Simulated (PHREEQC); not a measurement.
A solution holds 0.14 mol/kgw HBr, 1.7 mol/kgw NaCl and 0.00081 mol/kgw KCl, at 25 °C. Closed to the air; pH follows from the charge balance.

All values are PHREEQC results (Pitzer model, pitzer.dat), not measurements.

Problem. Give the saturation index SI = log(IAP/K) of Halite (NaCl), Sylvite (KCl), before anything precipitates. Which could form?

Solution. Halite -1.46; Sylvite -4.19. All of them are undersaturated. (pH 0.74.)

In brines, pH and single-ion activities rest on the MacInnes convention.

A positive SI says that a solid can form, not how fast.
